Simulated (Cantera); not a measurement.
## Gas activation for diamond growth

A perfectly stirred reactor is fed with CH₄ : H₂ : CO₂ = 0.0071 : 1 : 0.012 (molar parts), at 10.00 Torr; it is held at 2800 K, and followed from long to short residence time.

Computed with Cantera and GRI-Mech 3.0 (53 species, 325 reactions). Radical loss at walls, strong at low pressure, is not modelled.

```csv
τ (s),x CH₄,x H₂,x CO₂,x CO,x CH₂O,x H₂O₂
0.38,1.27e-7,0.650,1.22e-5,0.0154,9.75e-10,2.76e-12
0.12,6.43e-6,0.792,1.75e-5,0.0166,1.38e-8,1.78e-12
0.037,0.000124,0.882,5.03e-5,0.0159,8.37e-8,1.65e-12
0.012,0.000532,0.914,0.000189,0.0135,2.19e-7,2.21e-12
0.0037,0.00158,0.932,0.000794,0.0113,4.05e-7,2.17e-12
0.0012,0.00348,0.947,0.00298,0.00875,4.94e-7,1.83e-12
0.00037,0.00544,0.966,0.00826,0.00345,3.22e-7,1.17e-12
0.00012,0.00632,0.976,0.0112,0.000549,1.18e-7,<1e-12
```
x: mole fraction; the columns are a selection and need not sum to one.
